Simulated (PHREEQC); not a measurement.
Part of a PHREEQC output (ion-association model, phreeqc.dat) (species under 1e-09 mol/kgw left out):

```
Initial solution 1.

-----------------------------Solution composition------------------------------

	Elements           Molality       Moles

	Cl                7.700e-03   7.700e-03
	Na                9.100e-05   9.100e-05
	Zn                2.400e-03   2.400e-03

----------------------------Description of solution----------------------------

                                       pH  =   2.591      Charge balance
                                       pe  =   4.000
    Specific Conductance (µS/cm,  25°C)  = 1684
                        Density (g/cm³)  =   0.99740
                               Volume (L)  =   1.00304
                        Activity of water  =   1.000
                 Ionic strength (mol/kgw)  =   1.003e-02
                       Mass of water (kg)  =   1.000e+00
                 Total alkalinity (eq/kg)  =  -2.809e-03
                       Temperature (°C)  =  25.00
                  Electrical balance (eq)  =   8.741e-12
 Percent error, 100*(Cat-|An|)/(Cat+|An|)  =   0.00
                               Iterations  =   7
                                  Total H  = 1.110152e+02
                                  Total O  = 5.550622e+01

----------------------------Distribution of species----------------------------

                                               Log       Log       Log    mole V
   Species          Molality    Activity  Molality  Activity     Gamma  cm³/mol

   H+              2.809e-03   2.565e-03    -2.551    -2.591    -0.039      0.00
   H2O             5.551e+01   9.998e-01     1.744    -0.000     0.000     18.07
Cl            7.700e-03
   Cl-             7.667e-03   6.905e-03    -2.115    -2.161    -0.045     18.14
   ZnCl+           3.259e-05   2.937e-05    -4.487    -4.532    -0.045    -13.88
   ZnCl2           2.119e-07   2.124e-07    -6.674    -6.673     0.001    102.03
   ZnCl3-          1.825e-09   1.645e-09    -8.739    -8.784    -0.045     16.98
Na            9.100e-05
   Na+             9.100e-05   8.219e-05    -4.041    -4.085    -0.044     -1.38
Zn            2.400e-03
   Zn+2            2.367e-03   1.580e-03    -2.626    -2.801    -0.175    -25.15
   ZnCl+           3.259e-05   2.937e-05    -4.487    -4.532    -0.045    -13.88
   ZnCl2           2.119e-07   2.124e-07    -6.674    -6.673     0.001    102.03
   ZnCl3-          1.825e-09   1.645e-09    -8.739    -8.784    -0.045     16.98

------------------------------Saturation indices-------------------------------

  Phase               SI** log IAP   log K(298 K,   1 atm)

  H2(g)           -13.23    -16.33   -3.10  H2
  H2O(g)           -1.50     -0.00    1.50  H2O
  Halite           -7.82     -6.25    1.57  NaCl
  O2(g)           -56.82    -59.72   -2.89  O2
  Zn(OH)2(e)       -9.12      2.38   11.50  Zn(OH)2

**For a gas, SI = log10(fugacity). Fugacity = pressure * phi / 1 atm.
  For ideal gases, phi = 1.
```

Task: What share of the Zn does its main species hold, and what mean charge does dissolved Zn carry?

Result: Zn+2 holds 99 % of the Zn; over all its species the charge per Zn is 1.99.

This is a speciation only: nothing precipitates in the calculation. Species that the database lacks are ignored. Rows of some solids may be left out of the saturation table. The pe isn't typed and stays at its default of 4, so the indices of metals, sulfur and redox gases mean little.
